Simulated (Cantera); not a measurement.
A freely propagating, adiabatic, planar premixed flame of C₂H₆ : O₂ : N₂ = 1 : 3.18 : 12 (molar parts), unburnt at 350 K and 1130 Torr; mixture-averaged transport, grid criteria slope 0.08 and curve 0.16, no radiation.

Detailed kinetics in Cantera: GRI-Mech 3.0 (53 species, 325 reactions). Burning velocities carry a grid error of a few per cent, more on coarse grids.

**Question.** What does this change do: O2 3.18 to 2.5 parts?

**Answer.** 
```csv
quantity,before,after
laminar burning velocity,50.8 cm/s,14.0 cm/s
thermal thickness,0.251 mm,0.706 mm
peak x(HCN),7.37e-6,2.76e-5
peak x(HO₂),0.000393,0.000257
```

**Question.** What does this change do: inlet temperature 350 to 625 K?

**Answer.** 
```json
[
 {"quantity": "laminar burning velocity", "before": "50.8 cm/s", "after": "142 cm/s"},
 {"quantity": "thermal thickness", "before": "0.251 mm", "after": "0.198 mm"},
 {"quantity": "peak x(HCN)", "before": "7.37e-6", "after": "9.56e-6"},
 {"quantity": "peak x(HO₂)", "before": "0.000393", "after": "0.000426"}
]
```
